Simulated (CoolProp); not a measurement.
A single-stage vapour-compression cycle with R1234yf: evaporating at 278.15 K (dew point), condensing at 301.15 K (bubble point), superheat 0 K, subcooling 8 K, compressor efficiency 0.6, no pressure losses. Each further row changes one setting.

The numbers come from the reference Helmholtz-energy equation of state, Lemmon 2022 in CoolProp.

```tsv
case	cooling COP	pressure ratio	discharge temperature (K)	refrigerating effect (kJ/kg)	volumetric capacity (kJ/m³)
as stated	6.81	1.99	307.2	140	2900
evaporating temperature 283.15 K	9.06	1.70	305.7	143	3470
condensing temperature 296.15 K	8.94	1.73	301.2	147	3040
subcooling 13 K	7.14	1.99	307.2	147	3040
superheat 10 K	6.87	1.99	317.4	149	2940
compressor efficiency 0.5	5.67	1.99	311.1	140	2900
```
